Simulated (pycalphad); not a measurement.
An equivalent pycalphad script:

```python
from pycalphad import Database, equilibrium, calculate, variables as v
import numpy as np
db = Database('COST507.tdb')
comps = ['TI', 'SI', 'VA']
phases = ['BCC_A2', 'DIAMOND_A4', 'HCP_A3', 'LIQUID', 'SI2TI', 'SI3TI5', 'SI4TI5', 'SITI', 'SITI3']
eq = equilibrium(db, comps, phases, {v.X('SI'): 0.4025, v.T: np.arange(2600, 499, -40), v.P: 101325, v.N: 1}, output=['HM', 'SM'])
```

Computed with pycalphad from the COST 507 light-alloy database (1999), at 1 atm. The data set is of 1999 and partly superseded. Phase fractions are per mole of atoms. Kinetics are ignored, which matters at the lower temperatures.

Results at three of the temperatures:

```
T = 2560.00 K, P = 101325 Pa, N = 1 mol of atoms
G = -235088 J/mol, H = 41258 J/mol, S = 107.95 J/(mol K)  (SER reference)
chemical potentials (J/mol): Ti -227470, Si -246397
phase             fraction      x(Ti)      x(Si)
LIQUID              1.0000     0.5975     0.4025
```

```
T = 1000.00 K, P = 101325 Pa, N = 1 mol of atoms
G = -113190 J/mol, H = -56068 J/mol, S = 57.12 J/(mol K)  (SER reference)
chemical potentials (J/mol): Ti -96812, Si -137503
phase             fraction      x(Ti)      x(Si)
SI3TI5              0.6582     0.6193     0.3807
SI4TI5              0.3418     0.5556     0.4444
```

```
T = 960.00 K, P = 101325 Pa, N = 1 mol of atoms
G = -110930 J/mol, H = -57283 J/mol, S = 55.88 J/(mol K)  (SER reference)
chemical potentials (J/mol): Ti -93702, Si -136504
phase             fraction      x(Ti)      x(Si)
SI3TI5              0.6533     0.6198     0.3802
SI4TI5              0.3467     0.5556     0.4444
```

Changes of the phase set, refined by bisection:

| T (°C) | phases above | phases below |
|---|---|---|
| 2110.5 | liquid | liquid + SI3TI5 |
| 1919.4 | liquid + SI3TI5 | SI3TI5 + SI4TI5 |

Database names, with the compositions (at.%) that they take in these runs: SI3TI5: Ti 60-62 Si 38-40; SI4TI5: Ti 56 Si 44.
